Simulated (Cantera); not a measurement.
# Reactions in the system Cr-H-N

Source: NASA polynomial tables (part measured, part estimated), evaluated in Cantera. Values are per mole of reaction as written; species without (g) are pure solids or liquids, kept so even where they would boil at 1 bar.

Cr₂N = Cr + CrN

```csv
T (K),ΔH° (kJ),ΔS° (J/K),ΔG° (kJ),log10 K
1073,6.7,-5.1,12.2,-0.59
1123,6.4,-5.4,12.4,-0.58
1173,6.0,-5.7,12.7,-0.57
1223,5.7,-6.0,13.0,-0.56
1273,5.4,-6.2,13.3,-0.55
1323,5.1,-6.5,13.6,-0.54
1373,4.7,-6.7,14.0,-0.53
1423,4.4,-7.0,14.3,-0.52
1473,4.1,-7.2,14.7,-0.52
1523,3.7,-7.4,15.0,-0.52
```

2 CrN = Cr₂N + N(g)

| T (K) | ΔH° (kJ) | ΔS° (J/K) | ΔG° (kJ) | log10 K |
|---|---|---|---|---|
| 1073 | 581.9 | 141.8 | 429.7 | -20.92 |
| 1123 | 582.2 | 142.1 | 422.6 | -19.66 |
| 1173 | 582.6 | 142.4 | 415.5 | -18.50 |
| 1223 | 583.0 | 142.8 | 408.4 | -17.44 |
| 1273 | 583.4 | 143.1 | 401.2 | -16.46 |
| 1323 | 583.9 | 143.5 | 394.1 | -15.56 |
| 1373 | 584.4 | 143.9 | 386.9 | -14.72 |
| 1423 | 584.9 | 144.2 | 379.7 | -13.94 |
| 1473 | 585.5 | 144.6 | 372.4 | -13.21 |
| 1523 | 586.1 | 145.1 | 365.2 | -12.53 |

3 H(g) + Cr₂N = NH₃(g) + 2 Cr

| T (K) | ΔH° (kJ) | ΔS° (J/K) | ΔG° (kJ) | log10 K |
|---|---|---|---|---|
| 1073 | -605.1 | -222.0 | -366.9 | 17.86 |
| 1123 | -606.6 | -223.4 | -355.8 | 16.55 |
| 1173 | -608.1 | -224.6 | -344.6 | 15.34 |
| 1223 | -609.4 | -225.8 | -333.3 | 14.24 |
| 1273 | -610.7 | -226.8 | -322.0 | 13.21 |
| 1323 | -612.0 | -227.8 | -310.6 | 12.26 |
| 1373 | -613.1 | -228.6 | -299.2 | 11.38 |
| 1423 | -614.2 | -229.4 | -287.8 | 10.56 |
| 1473 | -615.2 | -230.1 | -276.3 | 9.80 |
| 1523 | -616.1 | -230.7 | -264.8 | 9.08 |
